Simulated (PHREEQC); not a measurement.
Make-up at 20 °C: 0.00045 mol/kgw Cu(BF4)2, 0.00035 mol/kgw HBF4 and 0.0026 mol/kgw H3BO3. Closed to the air; pH follows from the charge balance.

All values are PHREEQC results (ion-association model, wateq4f.dat), not measurements.

Give the saturation index SI = log(IAP/K) of Tenorite (CuO), CuF2:2H2O (CuF2:2H2O), before anything precipitates. Which could form?

Tenorite -5.16; CuF2:2H2O -4.92. All of them are undersaturated. (pH 3.05.)

Real BF4- forms and hydrolyses slowly; the run takes it at equilibrium.
